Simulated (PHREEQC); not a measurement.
Part of a PHREEQC output (ion-association model, wateq4f.dat) (species under 1e-09 mol/kgw left out):

```
Initial solution 1.

-----------------------------Solution composition------------------------------

	Elements           Molality       Moles

	B                 8.400e-02   8.400e-02
	F                 3.360e-01   3.360e-01
	Na                8.400e-02   8.400e-02

----------------------------Description of solution----------------------------

                                       pH  =   2.706      Charge balance
                                       pe  =   4.000
                        Activity of water  =   0.997
                 Ionic strength (mol/kgw)  =   8.626e-02
                       Mass of water (kg)  =   1.000e+00
                 Total alkalinity (eq/kg)  =  -2.520e-01
                       Temperature (°C)  =   5.00
                  Electrical balance (eq)  =  -1.809e-10
 Percent error, 100*(Cat-|An|)/(Cat+|An|)  =  -0.00
                               Iterations  =  10
                                  Total H  = 1.110278e+02
                                  Total O  = 5.551388e+01

----------------------------Distribution of species----------------------------

                                               Log       Log       Log    mole V
   Species          Molality    Activity  Molality  Activity     Gamma  cm³/mol

   H+              2.354e-03   1.967e-03    -2.628    -2.706    -0.078      0.00
   H2O             5.551e+01   9.970e-01     1.744    -0.001     0.000     18.02
B             8.400e-02
   BF4-            7.867e-02   6.007e-02    -1.104    -1.221    -0.117     (0)
   BF3OH-          3.908e-03   2.984e-03    -2.408    -2.525    -0.117     (0)
   H3BO3           9.151e-04   9.334e-04    -3.039    -3.030     0.009     (0)
   BF2(OH)2-       5.013e-04   3.827e-04    -3.300    -3.417    -0.117     (0)
   BF(OH)3-        9.467e-07   7.229e-07    -6.024    -6.141    -0.117     (0)
F             3.360e-01
   BF4-            7.867e-02   6.007e-02    -1.104    -1.221    -0.117     (0)
   HF              4.992e-03   5.092e-03    -2.302    -2.293     0.009     (0)
   BF3OH-          3.908e-03   2.984e-03    -2.408    -2.525    -0.117     (0)
   F-              3.128e-03   2.435e-03    -2.505    -2.614    -0.109     (0)
   BF2(OH)2-       5.013e-04   3.827e-04    -3.300    -3.417    -0.117     (0)
   H2F2            1.318e-04   1.345e-04    -3.880    -3.871     0.009     (0)
   NaF             9.185e-05   9.370e-05    -4.037    -4.028     0.009     (0)
   HF2-            4.963e-05   3.863e-05    -4.304    -4.413    -0.109     (0)
   BF(OH)3-        9.467e-07   7.229e-07    -6.024    -6.141    -0.117     (0)
Na            8.400e-02
   Na+             8.391e-02   6.687e-02    -1.076    -1.175    -0.099     (0)
   NaF             9.185e-05   9.370e-05    -4.037    -4.028     0.009     (0)

------------------------------Saturation indices-------------------------------

  Phase               SI** log IAP   log K(278 K,   1 atm)

  H2(g)           -13.41    -16.47   -3.06  H2
  H2O(g)           -2.07     -0.00    2.06  H2O
  O2(g)           -63.65    -66.36   -2.71  O2

**For a gas, SI = log10(fugacity). Fugacity = pressure * phi / 1 atm.
  For ideal gases, phi = 1.
```

Task: What share of the B does its main species hold, and what mean charge does dissolved B carry?

Result: BF4- holds 94 % of the B; over all its species the charge per B is -0.99.

Precipitation was switched off in this run. Away from 25 °C the constants follow the database's enthalpies or fits; those with neither stay at their 25 °C values. Real BF4- forms and hydrolyses slowly; the run takes it at equilibrium. Rows of some solids may be left out of the saturation table. The pe isn't typed and stays at its default of 4, so the indices of metals, sulfur and redox gases mean little. Solids whose constants lack an enthalpy keep their 25 °C log K in the table.
